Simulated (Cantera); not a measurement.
A perfectly stirred reactor is fed with C2H6 : O2 : N2 = 1 : 3.65 : 13.7 (molar parts), equivalence ratio 0.96, at 2.00 bar; it is adiabatic with a 475 K inlet, and is followed from long to short residence time, starting on the burning branch (τ in s: 0.21, 0.1, 0.052, 0.026, 0.013, 0.0066, 0.0033, 0.0017, 0.00084, 0.00042, 0.00021, 0.00011, 5.3e-05).

Model: GRI-Mech 3.0 (53 species, 325 reactions), integrated in Cantera.

One state of this run: T (K) = 2123; x C2H6 = 1.61e-5; x O2 = 0.0231; x NO = 0.000179; x C2H4 = 1.71e-5; x H = 0.00405; x OH = 0.00829. x: mole fraction; the columns are a selection and need not sum to one.

Problem. Which value of τ (s) does it belong to?
A) 0.00042
B) 0.10
C) 5.3e-5
D) 0.052

Solution. A, 0.00042
